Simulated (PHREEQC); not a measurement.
Part of a PHREEQC output (ion-association model, phreeqc.dat) (species under 1e-09 mol/kgw left out):

```
Initial solution 1.

-----------------------------Solution composition------------------------------

	Elements           Molality       Moles

	B                 2.600e-03   2.600e-03
	F                 5.780e-01   5.780e-01
	N(-3)             2.800e-01   2.800e-01

----------------------------Description of solution----------------------------

                                       pH  =   3.272      Charge balance
                                       pe  =   4.000
    Specific Conductance (µS/cm,  77°C)  = 52944
                        Density (g/cm³)  =   1.00083
                               Volume (L)  =   1.01551
                        Activity of water  =   0.987
                 Ionic strength (mol/kgw)  =   2.807e-01
                       Mass of water (kg)  =   1.000e+00
                 Total alkalinity (eq/kg)  =  -2.980e-01
                       Temperature (°C)  =  77.00
                           Pressure (atm)  = 500.00
                  Electrical balance (eq)  =  -1.079e-16
 Percent error, 100*(Cat-|An|)/(Cat+|An|)  =  -0.00
                               Iterations  =  10
                                  Total H  = 1.124227e+02
                                  Total O  = 5.550623e+01

----------------------------Distribution of species----------------------------

                                               Log       Log       Log    mole V
   Species          Molality    Activity  Molality  Activity     Gamma  cm³/mol

   H+              6.925e-04   5.351e-04    -3.160    -3.272    -0.112      0.00
   H2O             5.551e+01   9.874e-01     1.744    -0.006     0.000     18.11
B             2.600e-03
   BF4-            2.584e-03   1.853e-03    -2.588    -2.732    -0.144     (0)
   BF3OH-          1.540e-05   1.104e-05    -4.812    -4.957    -0.144     (0)
   BF2(OH)2-       7.233e-07   5.187e-07    -6.141    -6.285    -0.144     (0)
F             5.780e-01
   HF              1.800e-01   1.920e-01    -0.745    -0.717     0.028     14.27
   F-              1.686e-01   1.115e-01    -0.773    -0.953    -0.180     -0.60
   HF2-            1.095e-01   7.856e-02    -0.960    -1.105    -0.144     23.05
   BF4-            2.584e-03   1.853e-03    -2.588    -2.732    -0.144     (0)
   BF3OH-          1.540e-05   1.104e-05    -4.812    -4.957    -0.144     (0)
   BF2(OH)2-       7.233e-07   5.187e-07    -6.141    -6.285    -0.144     (0)
N(-3)         2.800e-01
   NH4+            2.800e-01   1.759e-01    -0.553    -0.755    -0.202     18.99
   NH3             3.525e-06   3.760e-06    -5.453    -5.425     0.028     25.12

------------------------------Saturation indices-------------------------------

  Phase               SI** log IAP   log K(350 K, 500 atm)

  H2(g)           -14.75    -18.10   -3.35  H2
  H2O(g)           -0.26     -0.01    0.25  H2O
  NH3(g)           -6.14     -5.42    0.71  NH3
  O2(g)           -38.96    -42.30   -3.34  O2

**For a gas, SI = log10(fugacity). Fugacity = pressure * phi / 1 atm.
  For ideal gases, phi = 1.
```

What share of the F does its main species hold, and what mean charge does dissolved F carry?

HF2- holds 38 % of the F; over all its species the charge per F is -0.49.

No solid was allowed to form. Under pressure, the constants of complexes without a molar volume in the database are unreliable. Constants without temperature data keep their 25 °C values here. Real BF4- forms and hydrolyses slowly; the run takes it at equilibrium. Rows of some solids may be left out of the saturation table. The pe isn't typed and stays at its default of 4, so the indices of metals, sulfur and redox gases mean little. The printed conductance leaves out ions that have no diffusion coefficient in the database. Solids whose constants lack an enthalpy keep their 25 °C log K in the table. Solids without a molar volume get a wrong pressure term in the table.
